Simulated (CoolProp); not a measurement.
A single-stage vapour-compression cycle with the fluid: evaporating at 213.15 K (dew point), condensing at 269.15 K (bubble point), superheat 5 K, subcooling 5 K, compressor efficiency 0.9, no pressure losses. The same conditions are run with several fluids, on thermodynamics alone (safety and materials aside).

Model: reference Helmholtz-energy equation of state of each fluid (CHF3 (R23): Penoncello 2003; R410A: Lemmon 2003; CH3F (R41): Lemmon 2006; propylene: Lemmon 2013; R152A: Outcalt 1996; R125: Lemmon 2005), in CoolProp. Blends and air are pseudo-pure fits.

```
fluid       cooling COP  pressure ratio  discharge temperature (K)  refrigerating effect (kJ/kg)  volumetric capacity (kJ/m³)
----------  -----------  --------------  -------------------------  ----------------------------  ---------------------------
CHF3 (R23)         2.48            7.17                      323.1                           152                         1980
R410A              2.74            11.0                      326.7                           212                          559
CH3F (R41)         2.58            7.22                      353.9                           352                         1790
propylene          2.82            9.31                      311.5                           344                          453
R152A              2.85            15.2                      325.5                           282                          156
R125               2.68            10.9                      287.4                           115                          424
```
